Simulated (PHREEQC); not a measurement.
PHREEQC input (ion-association model, wateq4f.dat):

```
SOLUTION 1
  temp 20
  units mol/kgw
  pH 7 charge
  S(6) 0.015
  Cu(2) 0.015
  Cl 0.08212
  Zn 0.006
  Na 0.00012
END
```

Output (species under 1e-10 mol/kgw left out):

```
Initial solution 1.

-----------------------------Solution composition------------------------------

	Elements           Molality       Moles

	Cl                8.212e-02   8.212e-02
	Cu(2)             1.500e-02   1.500e-02
	Na                1.200e-04   1.200e-04
	S(6)              1.500e-02   1.500e-02
	Zn                6.000e-03   6.000e-03

----------------------------Description of solution----------------------------

                                       pH  =   1.299      Charge balance
                                       pe  =   4.000
                        Activity of water  =   0.997
                 Ionic strength (mol/kgw)  =   1.202e-01
                       Mass of water (kg)  =   1.000e+00
                 Total alkalinity (eq/kg)  =  -7.000e-02
                       Temperature (°C)  =  20.00
                  Electrical balance (eq)  =   2.248e-15
 Percent error, 100*(Cat-|An|)/(Cat+|An|)  =   0.00
                               Iterations  =   8
                                  Total H  = 1.110824e+02
                                  Total O  = 5.556622e+01

----------------------------Distribution of species----------------------------

                                               Log       Log       Log    mole V
   Species          Molality    Activity  Molality  Activity     Gamma  cm³/mol

   H+              6.136e-02   5.025e-02    -1.212    -1.299    -0.087      0.00
   H2O             5.551e+01   9.970e-01     1.744    -0.001     0.000     18.05
Cl            8.212e-02
   Cl-             8.089e-02   6.085e-02    -1.092    -1.216    -0.124     (0)
   CuCl+           8.225e-04   6.231e-04    -3.085    -3.205    -0.121     (0)
   ZnCl+           3.305e-04   2.504e-04    -3.481    -3.601    -0.121     (0)
   CuCl2           1.875e-05   1.927e-05    -4.727    -4.715     0.012     (0)
   ZnCl2           1.521e-05   1.563e-05    -4.818    -4.806     0.012     (0)
   ZnCl3-          1.366e-06   1.035e-06    -5.864    -5.985    -0.121     (0)
   ZnCl4-2         8.493e-08   3.033e-08    -7.071    -7.518    -0.447     (0)
   CuCl3-          5.020e-09   3.803e-09    -8.299    -8.420    -0.121     (0)
Cu(2)         1.500e-02
   Cu+2            1.275e-02   4.880e-03    -1.895    -2.312    -0.417     (0)
   CuSO4           1.410e-03   1.450e-03    -2.851    -2.839     0.012     (0)
   CuCl+           8.225e-04   6.231e-04    -3.085    -3.205    -0.121     (0)
   CuCl2           1.875e-05   1.927e-05    -4.727    -4.715     0.012     (0)
   CuCl3-          5.020e-09   3.803e-09    -8.299    -8.420    -0.121     (0)
   CuOH+           1.278e-09   9.682e-10    -8.894    -9.014    -0.121     (0)
Na            1.200e-04
   Na+             1.191e-04   9.215e-05    -3.924    -4.035    -0.112     (0)
   NaSO4-          8.655e-07   6.739e-07    -6.063    -6.171    -0.109     (0)
S(6)          1.500e-02
   HSO4-           8.643e-03   6.617e-03    -2.063    -2.179    -0.116     (0)
   SO4-2           4.267e-03   1.507e-03    -2.370    -2.822    -0.452     (0)
   CuSO4           1.410e-03   1.450e-03    -2.851    -2.839     0.012     (0)
   ZnSO4           6.321e-04   6.499e-04    -3.199    -3.187     0.012     (0)
   Zn(SO4)2-2      2.321e-05   8.278e-06    -4.634    -5.082    -0.448     (0)
   NaSO4-          8.655e-07   6.739e-07    -6.063    -6.171    -0.109     (0)
Zn            6.000e-03
   Zn+2            4.998e-03   1.913e-03    -2.301    -2.718    -0.417     (0)
   ZnSO4           6.321e-04   6.499e-04    -3.199    -3.187     0.012     (0)
   ZnCl+           3.305e-04   2.504e-04    -3.481    -3.601    -0.121     (0)
   Zn(SO4)2-2      2.321e-05   8.278e-06    -4.634    -5.082    -0.448     (0)
   ZnCl2           1.521e-05   1.563e-05    -4.818    -4.806     0.012     (0)
   ZnCl3-          1.366e-06   1.035e-06    -5.864    -5.985    -0.121     (0)
   ZnCl4-2         8.493e-08   3.033e-08    -7.071    -7.518    -0.447     (0)

------------------------------Saturation indices-------------------------------

  Phase               SI** log IAP   log K(293 K,   1 atm)

  Antlerite       -12.86     -4.57    8.29  Cu3(OH)4SO4
  Atacamite        -9.52     -1.95    7.57  Cu2(OH)3Cl
  Bianchite        -3.78     -5.55   -1.76  ZnSO4:6H2O
  Brochantite     -19.62     -4.28   15.34  Cu4(OH)6SO4
  Chalcanthite     -2.48     -5.14   -2.66  CuSO4:5H2O
  Cu(OH)2          -8.55      0.28    8.83  Cu(OH)2
  CuOCuSO4        -16.82     -4.85   11.97  CuO:CuSO4
  CuSO4            -8.37     -5.13    3.24  CuSO4
  Goslarite        -3.55     -5.55   -2.00  ZnSO4:7H2O
  H2(g)           -10.60    -13.73   -3.13  H2
  H2O(g)           -1.64     -0.00    1.64  H2O
  Halite           -6.82     -5.25    1.57  NaCl
  Langite         -21.57     -4.28   17.29  Cu4(OH)6SO4:H2O
  Melanothallite   -8.63     -4.74    3.88  CuCl2
  Mirabilite       -9.55    -10.91   -1.35  Na2SO4:10H2O
  O2(g)           -63.72    -66.57   -2.85  O2
  Tenorite         -7.53      0.28    7.81  CuO
  Thenardite      -10.72    -10.89   -0.17  Na2SO4
  Zincite(c)      -11.54     -0.12   11.41  ZnO
  Zincosite        -8.79     -5.54    3.25  ZnSO4
  Zn(OH)2-a       -12.57     -0.12   12.45  Zn(OH)2
  Zn(OH)2-b       -11.87     -0.12   11.75  Zn(OH)2
  Zn(OH)2-c       -12.32     -0.12   12.20  Zn(OH)2
  Zn(OH)2-e       -11.62     -0.12   11.50  Zn(OH)2
  Zn(OH)2-g       -11.83     -0.12   11.71  Zn(OH)2
  Zn2(OH)2SO4     -13.16     -5.66    7.50  Zn2(OH)2SO4
  Zn2(OH)3Cl      -17.96     -2.76   15.20  Zn2(OH)3Cl
  Zn3O(SO4)2      -31.00    -11.20   19.80  ZnO:2ZnSO4
  Zn4(OH)6SO4     -34.31     -5.91   28.40  Zn4(OH)6SO4
  Zn5(OH)8Cl2     -44.14     -5.64   38.50  Zn5(OH)8Cl2
  ZnCl2           -12.40     -5.15    7.25  ZnCl2
  ZnMetal         -36.94    -10.72   26.22  Zn
  ZnO(a)          -11.43     -0.12   11.31  ZnO
  ZnSO4:H2O        -5.10     -5.54   -0.44  ZnSO4:H2O

**For a gas, SI = log10(fugacity). Fugacity = pressure * phi / 1 atm.
  For ideal gases, phi = 1.
```

Precipitation was switched off in this run. Rows of some solids may be left out of the saturation table. The pe isn't typed and stays at its default of 4, so the indices of metals, sulfur and redox gases mean little.
